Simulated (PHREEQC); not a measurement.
PHREEQC input (ion-association model, wateq4f.dat):

```
SOLUTION_MASTER_SPECIES
  Tma  Tma+  0  Tma  74.145  # tetramethylammonium, taken as a free cation
SOLUTION_SPECIES
  Tma+ = Tma+
    -log_k 0
    -gamma 4.0 0
SOLUTION 1
  temp 70
  units mol/kgw
  pH 7 charge
  F 0.19045
  Tma 0.00045
  Si 3.4e-06
END
```

Output (species under 1e-08 mol/kgw left out):

```
Initial solution 1.

-----------------------------Solution composition------------------------------

	Elements           Molality       Moles

	F                 1.904e-01   1.904e-01
	Si                3.400e-06   3.400e-06
	Tma               4.500e-04   4.500e-04

----------------------------Description of solution----------------------------

                                       pH  =   2.077      Charge balance
                                       pe  =   4.000
                        Activity of water  =   0.997
                 Ionic strength (mol/kgw)  =   9.696e-03
                       Mass of water (kg)  =   1.000e+00
                 Total alkalinity (eq/kg)  =  -1.900e-01
                       Temperature (°C)  =  70.00
                  Electrical balance (eq)  =   5.313e-18
 Percent error, 100*(Cat-|An|)/(Cat+|An|)  =   0.00
                               Iterations  =  17
                                  Total H  = 1.112024e+02
                                  Total O  = 5.550622e+01

----------------------------Distribution of species----------------------------

                                               Log       Log       Log    mole V
   Species          Molality    Activity  Molality  Activity     Gamma  cm³/mol

   H+              9.242e-03   8.384e-03    -2.034    -2.077    -0.042      0.00
   H2O             5.551e+01   9.968e-01     1.744    -0.001     0.000     18.43
F             1.904e-01
   HF              1.550e-01   1.554e-01    -0.810    -0.809     0.001     (0)
   H2F2            1.089e-02   1.092e-02    -1.963    -1.962     0.001     (0)
   F-              5.766e-03   5.148e-03    -2.239    -2.288    -0.049     (0)
   HF2-            3.920e-03   3.500e-03    -2.407    -2.456    -0.049     (0)
   SiF6-2          3.400e-06   2.202e-06    -5.469    -5.657    -0.189     (0)
Si            3.400e-06
   SiF6-2          3.400e-06   2.202e-06    -5.469    -5.657    -0.189     (0)
Tma           4.500e-04
   Tma+            4.500e-04   4.024e-04    -3.347    -3.395    -0.049     (0)

------------------------------Saturation indices-------------------------------

  Phase               SI** log IAP   log K(343 K,   1 atm)

  Chalcedony       -9.14    -12.24   -3.10  SiO2
  Cristobalite     -9.18    -12.24   -3.06  SiO2
  H2(g)           -12.15    -15.47   -3.32  H2
  H2O(g)           -0.50     -0.00    0.50  H2O
  O2(g)           -45.73    -48.82   -3.09  O2
  Quartz           -8.84    -12.24   -3.40  SiO2
  Silicagel        -9.65    -12.24   -2.59  SiO2
  SiO2(a)          -9.85    -12.24   -2.39  SiO2

**For a gas, SI = log10(fugacity). Fugacity = pressure * phi / 1 atm.
  For ideal gases, phi = 1.
```

Precipitation was switched off in this run. Complexes and solids missing from the database can't appear. (CH3)4N+ isn't in the database: it is added as a free cation with an ion size of 4 Å. wateq4f.dat counts part of the HF as a dimer, H2F2, which phreeqc.dat doesn't know; its constant is uncertain. Away from 25 °C the constants follow the database's enthalpies or fits; those with neither stay at their 25 °C values. SiF6-2 is the database's only silicon fluoride. Rows of some solids may be left out of the saturation table. The pe isn't typed and stays at its default of 4, so the indices of metals, sulfur and redox gases mean little. Solids whose constants lack an enthalpy keep their 25 °C log K in the table.
